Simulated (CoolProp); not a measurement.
A simple Rankine cycle with R1234ze(E): condensing at 328.15 K, boiler at 2.79 MPa, turbine inlet 409 K, turbine efficiency 0.6, pump efficiency 0.8, no recuperator. Each further row changes one setting.

Computed with CoolProp (reference Helmholtz-energy equation of state, Thol 2016).

```json
[
 {"case": "as stated", "thermal efficiency (%)": "5.1", "net work (kJ/kg)": "10.6", "heat in (kJ/kg)": "210", "turbine exit temperature (K)": "381.1", "volume ratio over the turbine": "?"},
 {"case": "condensing temperature 320.15 K", "thermal efficiency (%)": "?", "net work (kJ/kg)": "13.3", "heat in (kJ/kg)": "222", "turbine exit temperature (K)": "?", "volume ratio over the turbine": "3.31"},
 {"case": "boiler pressure 1.95 MPa", "thermal efficiency (%)": "3.3", "net work (kJ/kg)": "7.25", "heat in (kJ/kg)": "?", "turbine exit temperature (K)": "?", "volume ratio over the turbine": "?"},
 {"case": "turbine efficiency 0.5", "thermal efficiency (%)": "4.1", "net work (kJ/kg)": "8.54", "heat in (kJ/kg)": "210", "turbine exit temperature (K)": "383.1", "volume ratio over the turbine": "2.70"}
]
```

Complete the blanks.


- as stated, volume ratio over the turbine: 2.68
- condensing temperature 320.15 K, thermal efficiency (%): 6.0
- condensing temperature 320.15 K, turbine exit temperature (K): 376.2
- boiler pressure 1.95 MPa, heat in (kJ/kg): 221
- boiler pressure 1.95 MPa, turbine exit temperature (K): 394.1
- boiler pressure 1.95 MPa, volume ratio over the turbine: 1.78
